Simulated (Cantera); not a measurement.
Predominance diagram of Sr at 875 K against the partial pressures of O2 and F2 (log10, bar). Standard-state values (1 bar) from the NASA 1993 polynomials, evaluated with Cantera. Candidates: Sr(s), SrF2(s), SrO(s). Only these pure phases compete in this equilibrium. Not in the tables: the peroxide, oxide halides.

```
log p(F2) \ log p(O2)
        columns: -26, -24.8, -23.6, -22.5, -21.3, -20.1, -18.9, -17.7, -16.5, -15.4, -14.2, -13, -11.8, -10.6, -9.5, -8.3, -7.1, -5.9, -4.7, -3.5, -2.4, -1.2, 0
      0  A A A A A A A A A A A A A A A A A A A A A A A
   -3.6  A A A A A A A A A A A A A A A A A A A A A A A
   -7.3  A A A A A A A A A A A A A A A A A A A A A A A
  -10.9  A A A A A A A A A A A A A A A A A A A A A A A
  -14.6  A A A A A A A A A A A A A A A A A A A A A A A
  -18.2  A A A A A A A A A A A A A A A A A A A A A A A
  -21.9  A A A A A A A A A A A A A A A A A A A A A A A
  -25.5  A A A A A A A A A A A A A A A A A A A A A A A
  -29.1  A A A A A A A A A A A A A A A A A A A A A A A
  -32.8  A A A A A A A A A A A A A A A A A A A A A A A
  -36.4  A A A A A A A A A A A A A A A A A A B B B B B
  -40.1  A A A A A A A A A A A A B B B B B B B B B B B
  -43.7  A A A A A A B B B B B B B B B B B B B B B B B
  -47.4  B B B B B B B B B B B B B B B B B B B B B B B
    -51  B B B B B B B B B B B B B B B B B B B B B B B
```

A: SrF2(s); B: SrO(s).
